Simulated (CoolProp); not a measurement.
A single-stage vapour-compression cycle with the fluid: evaporating at 303.15 K (dew point), condensing at 348.15 K (bubble point), superheat 5 K, subcooling 8 K, compressor efficiency 0.7, no pressure losses. The same conditions are run with several fluids, on thermodynamics alone (safety and materials aside).

Values from CoolProp's reference Helmholtz-energy equation of state of each fluid (c-C4F8 (RC318): Platzer 1990; R1234ze(E): Thol 2016; R365MFC: Lemmon 2016; isobutene: Lemmon 2005; diethyl ether: Thol 2014; n-hexane: Thol 2019). The equations of Platzer and Polt are older, rougher fits.

**Question.** Rank c-C4F8 (RC318), R1234ze(E), R365MFC, isobutene, diethyl ether, n-hexane by cooling COP, highest first.

**Answer.** n-hexane (4.16), diethyl ether (4.12), R365MFC (4.06), isobutene (3.99), R1234ze(E) (3.69), c-C4F8 (RC318) (3.46)

| fluid | pressure ratio | discharge temperature (K) | refrigerating effect (kJ/kg) | volumetric capacity (kJ/m³) |
|---|---|---|---|---|
| c-C4F8 (RC318) | 3.28 | 348.1 | 62.5 | 2000 |
| R1234ze(E) | 3.11 | 358.1 | 113 | 3370 |
| R365MFC | 4.43 | 348.1 | 145 | 601 |
| isobutene | 3.11 | 358.2 | 269 | 2290 |
| diethyl ether | 4.09 | 353.0 | 281 | 729 |
| n-hexane | 4.93 | 348.8 | 283 | 242 |

The compression ends wet for: c-C4F8 (RC318); R365MFC.
